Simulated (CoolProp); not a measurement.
A simple Rankine cycle with R1234ze(E): condensing at 297.15 K, boiler at 1.68 MPa, turbine inlet 384.9 K, turbine efficiency 0.8, pump efficiency 0.8, no recuperator. Each further row changes one setting.

The numbers come from the reference Helmholtz-energy equation of state, Thol 2016 in CoolProp.

```tsv
case	thermal efficiency (%)	net work (kJ/kg)	heat in (kJ/kg)	turbine exit temperature (K)	volume ratio over the turbine
as stated	9.1	21.9	240	348.7	3.57
turbine inlet 404.9 K	9.1	23.9	(withheld)	369.6	3.50
condensing temperature 289.15 K	10.6	26.5	251	342.5	(withheld)
boiler pressure 1.18 MPa	6.8	16.8	247	360.4	2.44
turbine efficiency 0.7	7.9	(withheld)	240	351.6	(withheld)
```

Task: Complete the blanks.

Result: 
- turbine inlet 404.9 K, heat in (kJ/kg): 263
- condensing temperature 289.15 K, volume ratio over the turbine: 4.57
- turbine efficiency 0.7, net work (kJ/kg): 19.0
- turbine efficiency 0.7, volume ratio over the turbine: 3.61
